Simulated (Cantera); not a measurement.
A freely propagating, adiabatic, planar premixed flame of C2H6 : O2 : N2 = 1 : 3.18 : 12 (molar parts), unburnt at 548 K and 1.00 atm; mixture-averaged transport, grid criteria slope 0.08 and curve 0.16, no radiation.

Cantera simulation using GRI-Mech 3.0 (53 species, 325 reactions); the numbers are that mechanism's predictions, not measurements. Burning velocities carry a grid error of a few per cent, more on coarse grids.

Q: How do the results move with these cheaper or finer settings: unity-Lewis-number transport; multicomponent transport; multicomponent+Soret transport; grid criteria slope 0.5, curve 1; grid criteria slope 0.25, curve 0.5; grid criteria slope 0.03, curve 0.06?

A: 
| setting | laminar burning velocity | thermal thickness | peak x(C2H) | peak x(C2H4) | grid points |
|---|---|---|---|---|---|
| as above | 119 cm/s | 0.294 mm | 4.35e-6 | 0.00653 | 146 |
| unity-Lewis-number transport | 81.7 cm/s | 0.363 mm | 3.03e-6 | 0.00500 | 146 |
| multicomponent transport | 119 cm/s | 0.299 mm | 4.37e-6 | 0.00660 | 146 |
| multicomponent+Soret transport | 118 cm/s | 0.298 mm | 4.29e-6 | 0.00665 | 146 |
| grid criteria slope 0.5, curve 1 | 127 cm/s | 0.325 mm | 4.21e-6 | 0.00627 | 44 |
| grid criteria slope 0.25, curve 0.5 | 122 cm/s | 0.304 mm | 4.32e-6 | 0.00646 | 67 |
| grid criteria slope 0.03, curve 0.06 | 117 cm/s | 0.292 mm | 4.30e-6 | 0.00652 | 356 |
The base run took around 6 core-seconds (rough).
Unity Lewis numbers drop preferential diffusion, which matters most where H2 and H carry the flame; Soret adds thermal diffusion.
